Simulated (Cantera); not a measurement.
Adiabatic ignition

An adiabatic, constant-volume homogeneous reactor starts with 3.00 % C₂H₄, 17.6 % O₂, 79.4 % N₂, equivalence ratio 0.51, at 1298 K and 7280 Torr.

Model: GRI-Mech 3.0 (53 species, 325 reactions), integrated in Cantera. GRI-Mech 3.0 was tuned for natural gas; its chemistry of ethylene as a main component is partial and can be far from experiment.

```json
[
 {"t (s)": "5.00e-6", "T (K)": "1298", "P (bar)": "9.70", "x C₂H₄": "0.0300", "x O₂": "0.176", "x H₂O": "1.55e-10", "x C₂H₆": "<1e-12", "x H₂O₂": "<1e-12"},
 {"t (s)": "1.10e-5", "T (K)": "1298", "P (bar)": "9.70", "x C₂H₄": "0.0300", "x O₂": "0.176", "x H₂O": "5.93e-10", "x C₂H₆": "<1e-12", "x H₂O₂": "<1e-12"},
 {"t (s)": "2.43e-5", "T (K)": "1298", "P (bar)": "9.70", "x C₂H₄": "0.0300", "x O₂": "0.176", "x H₂O": "3.30e-9", "x C₂H₆": "<1e-12", "x H₂O₂": "<1e-12"},
 {"t (s)": "5.35e-5", "T (K)": "1298", "P (bar)": "9.70", "x C₂H₄": "0.0300", "x O₂": "0.176", "x H₂O": "5.66e-8", "x C₂H₆": "6.43e-12", "x H₂O₂": "3.35e-11"},
 {"t (s)": "0.000118", "T (K)": "2390", "P (bar)": "18.1", "x C₂H₄": "<1e-12", "x O₂": "0.0894", "x H₂O": "0.0534", "x C₂H₆": "<1e-12", "x H₂O₂": "6.77e-7"},
 {"t (s)": "0.000260", "T (K)": "2560", "P (bar)": "19.2", "x C₂H₄": "<1e-12", "x O₂": "0.0848", "x H₂O": "0.0568", "x C₂H₆": "<1e-12", "x H₂O₂": "5.79e-7"},
 {"t (s)": "0.000572", "T (K)": "2555", "P (bar)": "19.2", "x C₂H₄": "<1e-12", "x O₂": "0.0837", "x H₂O": "0.0568", "x C₂H₆": "<1e-12", "x H₂O₂": "5.69e-7"},
 {"t (s)": "0.00126", "T (K)": "2546", "P (bar)": "19.1", "x C₂H₄": "<1e-12", "x O₂": "0.0818", "x H₂O": "0.0569", "x C₂H₆": "<1e-12", "x H₂O₂": "5.52e-7"},
 {"t (s)": "0.00278", "T (K)": "2535", "P (bar)": "19.0", "x C₂H₄": "<1e-12", "x O₂": "0.0797", "x H₂O": "0.0570", "x C₂H₆": "<1e-12", "x H₂O₂": "5.33e-7"},
 {"t (s)": "0.00612", "T (K)": "2529", "P (bar)": "19.0", "x C₂H₄": "<1e-12", "x O₂": "0.0784", "x H₂O": "0.0571", "x C₂H₆": "<1e-12", "x H₂O₂": "5.21e-7"},
 {"t (s)": "0.0135", "T (K)": "2528", "P (bar)": "18.9", "x C₂H₄": "<1e-12", "x O₂": "0.0782", "x H₂O": "0.0571", "x C₂H₆": "<1e-12", "x H₂O₂": "5.19e-7"},
 {"t (s)": "0.0297", "T (K)": "2527", "P (bar)": "18.9", "x C₂H₄": "<1e-12", "x O₂": "0.0782", "x H₂O": "0.0571", "x C₂H₆": "<1e-12", "x H₂O₂": "5.19e-7"},
 {"t (s)": "0.0654", "T (K)": "2527", "P (bar)": "18.9", "x C₂H₄": "<1e-12", "x O₂": "0.0782", "x H₂O": "0.0571", "x C₂H₆": "<1e-12", "x H₂O₂": "5.19e-7"},
 {"t (s)": "0.144", "T (K)": "2527", "P (bar)": "18.9", "x C₂H₄": "<1e-12", "x O₂": "0.0782", "x H₂O": "0.0571", "x C₂H₆": "<1e-12", "x H₂O₂": "5.19e-7"},
 {"t (s)": "0.318", "T (K)": "2527", "P (bar)": "18.9", "x C₂H₄": "<1e-12", "x O₂": "0.0782", "x H₂O": "0.0571", "x C₂H₆": "<1e-12", "x H₂O₂": "5.19e-7"},
 {"t (s)": "0.700", "T (K)": "2527", "P (bar)": "18.9", "x C₂H₄": "<1e-12", "x O₂": "0.0782", "x H₂O": "0.0571", "x C₂H₆": "<1e-12", "x H₂O₂": "5.19e-7"}
]
```
x: mole fraction; the columns are a selection and need not sum to one.

```yaml
time_of_steepest_temperature_rise: 0.114 ms
temperature at 0.700 s: 2527 K
equilibrium_temperature: 2527 K
x(C₂H₄) at 0.700 s: <1e-12 (gas-phase equilibrium <1e-12)
x(O₂) at 0.700 s: 0.0782 (gas-phase equilibrium 0.0782)
x(H₂O) at 0.700 s: 0.0571 (gas-phase equilibrium 0.0571)
```
